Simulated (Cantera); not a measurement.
Feed: 1 mol Si3N4, 2.3 mol O2, a varied amount of N2, held at 0.0143 Torr.

These are equilibrium values from Cantera (NASA tables, ideal gas, pure condensed phases), not measurements of a reactor. Candidate condensed phases: Si, SiO2, Si2N2O, Si3N4; 16 gas species. Mutual solubility and eutectic melting of coexisting phases are not modelled. The tables hold silica as quartz up to 1696 K and as liquid above; real silica turns to tridymite and cristobalite and melts near 1996 K. The numbers say what is thermodynamically allowed, not how fast it happens.

### Question
What condenses at these points (T in °C, n(N2) in mol): (1375, 340); (1150, 340); (1150, 340); (1375, 220); (925, 400); (1600, 33)?

### Answer
| T (°C) | n(N2) in mol | condensed phases | Si condensed (%) |
|---|---|---|---|
| 1375 | 340 | SiO2 | 52.7 |
| 1150 | 340 | SiO2 | 53.3 |
| 1150 | 340 | SiO2 | 53.3 |
| 1375 | 220 | SiO2 | 53.1 |
| 925 | 400 | SiO2 + Si2N2O | 97.8 |
| 1600 | 33 | gas only | 0.0 |
